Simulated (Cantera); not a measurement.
Carbon deposition, reforming and gasification: C2H2 + O2 + N2

A closed system holds: 1 mol C2H2, 0.07 mol O2, a varied amount of N2, at 1723 K and 1.33 mbar.

These are equilibrium values from Cantera (NASA tables, ideal gas, pure condensed phases), not measurements of a reactor. Candidate condensed phases: C, C6H6, C7H8, C8H18, H2O; 136 gas species. Kinetics and transport are ignored.

```csv
n(N2) (mol),log p N2,log p H2,log p CO,log p H,log p HCN,log p HNC,log p C2H2 (acetylene),log p CN,n C(graphite)
2.8,-3.02,-3.47,-4.33,-5.48,-5.63,-7.13,-7.52,-9.59,1.85
3.6,-3.00,-3.56,-4.41,-5.52,-5.66,-7.16,-7.60,-9.57,1.85
4.6,-2.97,-3.64,-4.49,-5.56,-5.69,-7.19,-7.68,-9.56,1.85
5.9,-2.95,-3.73,-4.58,-5.60,-5.72,-7.22,-7.77,-9.55,1.85
7.5,-2.94,-3.82,-4.67,-5.65,-5.76,-7.26,-7.86,-9.54,1.85
9.5,-2.92,-3.91,-4.76,-5.69,-5.80,-7.30,-7.95,-9.54,1.85
12,-2.92,-4.00,-4.85,-5.74,-5.84,-7.34,-8.04,-9.53,1.85
16,-2.91,-4.12,-4.96,-5.80,-5.89,-7.39,-8.16,-9.53,1.84
20,-2.90,-4.21,-5.05,-5.84,-5.94,-7.44,-8.25,-9.52,1.84
25,-2.89,-4.30,-5.15,-5.89,-5.98,-7.48,-8.35,-9.52,1.84
```
log p: log10 of the partial pressure in bar; n: condensed amount in mol.

From 2.8 mol N2 to 25 mol N2 the condensed part is C(graphite). The main C-bearing gas is CO throughout.
